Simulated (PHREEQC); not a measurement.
Part of a PHREEQC output (ion-association model, wateq4f.dat) (species under 1e-09 mol/kgw left out):

```
Initial solution 1.

-----------------------------Solution composition------------------------------

	Elements           Molality       Moles

	B                 4.300e-05   4.300e-05
	Cl                1.400e-01   1.400e-01
	Cu(2)             7.000e-02   7.000e-02

----------------------------Description of solution----------------------------

                                       pH  =   4.107      Charge balance
                                       pe  =   4.000
                        Activity of water  =   0.997
                 Ionic strength (mol/kgw)  =   1.787e-01
                       Mass of water (kg)  =   1.000e+00
                 Total alkalinity (eq/kg)  =  -2.410e-14
                       Temperature (°C)  =  45.00
                  Electrical balance (eq)  =  -5.334e-12
 Percent error, 100*(Cat-|An|)/(Cat+|An|)  =  -0.00
                               Iterations  =   7
                                  Total H  = 1.110128e+02
                                  Total O  = 5.550644e+01

----------------------------Distribution of species----------------------------

                                               Log       Log       Log    mole V
   Species          Molality    Activity  Molality  Activity     Gamma  cm³/mol

   H+              9.826e-05   7.825e-05    -4.008    -4.107    -0.099      0.00
   H2O             5.551e+01   9.967e-01     1.744    -0.001     0.000     18.19
B             4.300e-05
   H3BO3           4.300e-05   4.481e-05    -4.367    -4.349     0.018     (0)
Cl            1.400e-01
   Cl-             1.241e-01   8.836e-02    -0.906    -1.054    -0.147     (0)
   CuCl+           1.476e-02   1.061e-02    -1.831    -1.974    -0.143     (0)
   CuCl2           5.917e-04   6.166e-04    -3.228    -3.210     0.018     (0)
   CuCl3-          3.748e-07   2.694e-07    -6.426    -6.570    -0.143     (0)
Cu(2)         7.000e-02
   Cu+2            5.455e-02   1.782e-02    -1.263    -1.749    -0.486     (0)
   CuCl+           1.476e-02   1.061e-02    -1.831    -1.974    -0.143     (0)
   CuCl2           5.917e-04   6.166e-04    -3.228    -3.210     0.018     (0)
   Cu2(OH)2+2      4.749e-05   1.449e-05    -4.323    -4.839    -0.515     (0)
   CuOH+           3.157e-06   2.270e-06    -5.501    -5.644    -0.143     (0)
   CuCl3-          3.748e-07   2.694e-07    -6.426    -6.570    -0.143     (0)
   Cu(OH)2         5.796e-08   6.040e-08    -7.237    -7.219     0.018     (0)

------------------------------Saturation indices-------------------------------

  Phase               SI** log IAP   log K(318 K,   1 atm)

  Atacamite         1.28      7.76    6.48  Cu2(OH)3Cl
  Cu(OH)2          -1.48      6.46    7.94  Cu(OH)2
  H2(g)           -16.21    -19.44   -3.23  H2
  H2O(g)           -1.03     -0.00    1.03  H2O
  Melanothallite   -7.02     -3.86    3.16  CuCl2
  O2(g)           -44.44    -47.45   -3.01  O2
  Tenorite         -0.46      6.46    6.92  CuO

**For a gas, SI = log10(fugacity). Fugacity = pressure * phi / 1 atm.
  For ideal gases, phi = 1.
```

### Question
What share of the Cu does its main species hold, and what mean charge does dissolved Cu carry?

### Answer
Cu+2 holds 78 % of the Cu; over all its species the charge per Cu is 1.77.

No solid was allowed to form. Examples of supersaturated solids here: Atacamite. Others may be too. Constants without temperature data keep their 25 °C values here. Rows of some solids may be left out of the saturation table. The pe isn't typed and stays at its default of 4, so the indices of metals, sulfur and redox gases mean little. Solids whose constants lack an enthalpy keep their 25 °C log K in the table.
